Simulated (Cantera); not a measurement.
Feed: 1 mol SiC, a varied amount of H2O, 86 mol H2, held at 2800 Pa.

Cantera equilibrium calculation (NASA polynomials, part measured and part estimated; ideal gas, pure solids and liquids). Candidate condensed phases: C, C6H6, C7H8, C8H18, H2O, Si, SiC, SiO2; 123 gas species. Mutual solubility and eutectic melting of coexisting phases are not modelled. The tables hold silica as quartz up to 1696 K and as liquid above; real silica turns to tridymite and cristobalite and melts near 1996 K. The numbers say what is thermodynamically allowed, not how fast it happens.

Task: What condenses at these points (T in K, n(H2O) in mol): (1448, 0.0064); (2048, 0.0027); (1973, 0.0027); (1298, 0.0015); (1223, 0.0048)?

Result: 
| T (K) | n(H2O) in mol | condensed phases | Si condensed (%) |
|---|---|---|---|
| 1448 | 0.0064 | SiC | 99.7 |
| 2048 | 0.0027 | SiC | 95.8 |
| 1973 | 0.0027 | SiC | 98.3 |
| 1298 | 0.0015 | SiC | 99.9 |
| 1223 | 0.0048 | SiC + SiO2 | 99.9 |
